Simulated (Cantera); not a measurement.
Source: NASA polynomial tables (part measured, part estimated), evaluated in Cantera. Values are per mole of reaction as written; species without (g) are pure solids or liquids, kept so even where they would boil at 1 bar.

Q: Between 300 and 923 K, where is each reaction favourable under standard conditions?
- 2 CsOH + 2 Cl(g) ⇌ H2O2(g) + 2 CsCl

A: 
- 2 CsOH + 2 Cl(g) ⇌ H2O2(g) + 2 CsCl: ΔG° is -404 kJ at 300 K and -314 kJ at 923 K; it stays negative (K > 1). ΔH° is -436 kJ and ΔS° -132 J/K at 923 K.
